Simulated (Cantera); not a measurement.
Input (Python, Cantera) and output of one run.

```python
import numpy as np
import cantera as ct

gas_names = """
    C CH CH2 CH3 CH2OH CH3O CH4 CH3OH CN CO CO2 COOH C2 C2H CHCO,ketyl C2H2,acetylene C2H2,vinylidene
    CH2CO,ketene C2H3,vinyl CH3CN CH3CO,acetyl C2H4 C2H4O,ethylen CH3CHO,ethanal CH3COOH (HCOOH)2 C2H5
    C2H6 CH3OCH3 C2H5OH CCN CNC C2N2 C2O C3 C3H3,propargyl C3H4,allene C3H4,propyne C3H4,cyclo-
    C3H5,allyl C3H6,propylene C3H6,cyclo- C3H6O C3H7,n-propyl C3H7,i-propyl C3H8 C3H8O,1propanol
    C3H8O,2propanol C3O2 C4 C4H2 C4H4,1,3-cyclo- C4H6,butadiene C4H6,2-butyne C4H6,cyclo- C4H8,1-butene
    C4H8,cis2-buten C4H8,tr2-butene C4H8,isobutene C4H8,cyclo- (CH3COOH)2 C4H9,n-butyl C4H9,i-butyl
    C4H9,s-butyl C4H9,t-butyl C4H10,isobutane C4H10,n-butane C4N2 C5 C5H6,1,3cyclo- C5H8,cyclo-
    C5H10,1-pentene C5H10,cyclo- C5H11,pentyl C5H11,t-pentyl C5H12,n-pentane C5H12,i-pentane
    CH3C(CH3)2CH3 C6H2 C6H5,phenyl C6H5O,phenoxy C6H6 C6H5OH,phenol C6H10,cyclo- C6H12,1-hexene
    C6H12,cyclo- C6H13,n-hexyl C7H7,benzyl C7H8 C7H8O,cresol C7H14,1-heptene C7H15,n-heptyl
    C7H16,n-heptane C8H8,styrene C8H10,ethylbenz C8H16,1-octene C8H17,n-octyl C8H18,isooctane
    C8H18,n-octane C9H19,n-nonyl C10H8,naphthale C10H21,n-decyl C12H9,o-bipheny C12H10,bipheny Fe FeC5O5
    FeO Fe(OH)2 H HCN HCO HCCN HNC HNCO HNO HNO2 HNO3 HO2 H2 HCHO,formaldehy HCOOH H2O H2O2 N NCO NH NH2
    NH3 NH2OH NO NO2 NO3 N2 N2H2 N2H4 N2O O OH O2 O3
""".split()
cond_names = """
    C(gr) C6H6(L) C7H8(L) C8H18(L),n-octa Fe(a) Fe(c) Fe(d) Fe(L) FeC5O5(L) FeO(s) FeO(L) Fe(OH)2(s)
    Fe(OH)3(s) Fe2O3(s) Fe3O4(s) H2O(s) H2O(L)
""".split()


def load(file, names, dense=False):
    # The tables refer to 1 bar. Condensed volumes are neglected.
    table = {s.name: s for s in ct.Species.list_from_file(file)}
    out = []
    for n in names:
        d = dict(table[n].input_data)
        d["thermo"] = dict(d["thermo"], **{"reference-pressure": 1e5})
        if dense:
            d["equation-of-state"] = {"model": "constant-volume", "density": "1e6 g/cm^3"}
        out.append(ct.Species.from_dict(d))
    return out


gas = ct.Solution(thermo="ideal-gas", species=load("nasa_gas.yaml", gas_names))
cond = {s.name: ct.Solution(thermo="fixed-stoichiometry", species=[s], name=s.name)
        for s in load("nasa_condensed.yaml", cond_names, dense=True)}
atoms = {
    'Fe': {'Fe': 1},
    'NH3': {'N': 1, 'H': 3},
    'CO': {'C': 1, 'O': 1},
}
top_T = {'C(gr)': 4500, 'Fe2O3(s)': 1830, 'Fe3O4(s)': 1870}  # K; cautious upper limits of use, not melting points


def equilibrate(T, P, feed):
    n = {}
    for name, mol in feed.items():
        for a, k in atoms[name].items():
            n[a] = n.get(a, 0.0) + k * mol
    gas.TPX = T, P, n
    mass = sum(n.values()) * gas.mean_molecular_weight
    gas.equilibrate("TP")
    valid = [c for c in cond.values() if c.min_temp <= T <= top_T.get(c.name, c.max_temp)]
    mix = ct.Mixture([(gas, mass / gas.mean_molecular_weight)] + [(c, 0.0) for c in valid])
    mix.T, mix.P = T, P
    mix.equilibrate("TP", solver="vcs", rtol=1e-11, max_steps=5000)
    return mix


results = []
feed = {'Fe': 1, 'NH3': 5.1, 'CO': 1.5}  # mol
P = 60  # Pa
for T in [973, 1023, 1073, 1123, 1173, 1223, 1273, 1323, 1373, 1423, 1473, 1523, 1573]:
    mix = equilibrate(T, P, feed)
    results.append((T, P, feed, dict(zip(mix.species_names, mix.species_moles))))
    x = sorted(zip(gas.X, gas.species_names), reverse=True)
    print(f"T = {T:g} K  P = {P:g} Pa  gas = {mix.phase_moles(0):.4g} mol")
    print("   x: " + "  ".join(f"{s} {v:.3e}" for v, s in x if v > 1e-06))
    print("   condensed (mol): " + ("  ".join(f"{mix.phase(i).name} {mix.phase_moles(i):.4g}"
          for i in range(1, mix.n_phases) if mix.phase_moles(i) > 1e-12) or "none"))
```

It prints:

```
T = 973 K  P = 60 Pa  gas = 11.7 mol
   x: H2 6.538e-01  N2 2.180e-01  CO 1.282e-01  CH4 3.296e-05  H2O 3.127e-05  CO2 9.886e-06  HCN 1.256e-06
   condensed (mol): C(gr) 8.118e-05  Fe(a) 1
T = 1023 K  P = 60 Pa  gas = 11.7 mol
   x: H2 6.538e-01  N2 2.180e-01  CO 1.282e-01  CH4 1.704e-05  H2O 1.555e-05  CO2 3.983e-06  HCN 2.486e-06
   condensed (mol): Fe(a) 1
T = 1073 K  P = 60 Pa  gas = 11.7 mol
   x: H2 6.538e-01  N2 2.180e-01  CO 1.282e-01  H2O 9.750e-06  CH4 7.903e-06  HCN 3.903e-06  CO2 2.071e-06
   condensed (mol): Fe(a) 1
T = 1123 K  P = 60 Pa  gas = 11.7 mol
   x: H2 6.538e-01  N2 2.179e-01  CO 1.282e-01  H2O 7.288e-06  HCN 5.145e-06  CH4 3.428e-06  H 1.406e-06  CO2 1.308e-06
   condensed (mol): Fe(a) 1
T = 1173 K  P = 60 Pa  gas = 11.7 mol
   x: H2 6.538e-01  N2 2.179e-01  CO 1.282e-01  H2O 6.320e-06  HCN 5.852e-06  H 3.892e-06  CH4 1.410e-06
   condensed (mol): Fe(a) 1
T = 1223 K  P = 60 Pa  gas = 11.7 mol
   x: H2 6.538e-01  N2 2.179e-01  CO 1.282e-01  H 9.925e-06  HCN 6.131e-06  H2O 5.953e-06
   condensed (mol): Fe(c) 1
T = 1273 K  P = 60 Pa  gas = 11.7 mol
   x: H2 6.538e-01  N2 2.179e-01  CO 1.282e-01  H 2.354e-05  HCN 6.203e-06  H2O 5.812e-06
   condensed (mol): Fe(c) 1
T = 1323 K  P = 60 Pa  gas = 11.7 mol
   x: H2 6.538e-01  N2 2.179e-01  CO 1.282e-01  H 5.235e-05  HCN 6.193e-06  H2O 5.756e-06  Fe 3.463e-06
   condensed (mol): Fe(c) 1
T = 1373 K  P = 60 Pa  gas = 11.7 mol
   x: H2 6.537e-01  N2 2.179e-01  CO 1.282e-01  H 1.099e-04  Fe 1.301e-05  HCN 6.153e-06  H2O 5.731e-06
   condensed (mol): Fe(c) 0.9998
T = 1423 K  P = 60 Pa  gas = 11.7 mol
   x: H2 6.536e-01  N2 2.179e-01  CO 1.282e-01  H 2.192e-04  Fe 4.442e-05  HCN 6.105e-06  H2O 5.719e-06
   condensed (mol): Fe(c) 0.9995
T = 1473 K  P = 60 Pa  gas = 11.7 mol
   x: H2 6.534e-01  N2 2.179e-01  CO 1.282e-01  H 4.175e-04  Fe 1.393e-04  HCN 6.054e-06  H2O 5.711e-06
   condensed (mol): Fe(c) 0.9984
T = 1523 K  P = 60 Pa  gas = 11.71 mol
   x: H2 6.529e-01  N2 2.178e-01  CO 1.281e-01  H 7.624e-04  Fe 4.045e-04  HCN 6.002e-06  H2O 5.704e-06
   condensed (mol): Fe(c) 0.9953
T = 1573 K  P = 60 Pa  gas = 11.72 mol
   x: H2 6.520e-01  N2 2.176e-01  CO 1.280e-01  H 1.340e-03  Fe 1.096e-03  HCN 5.947e-06  H2O 5.693e-06
   condensed (mol): Fe(c) 0.9872
```

Equilibrium computed with Cantera from the NASA thermochemical tables; the gas is ideal and each condensed phase is pure.
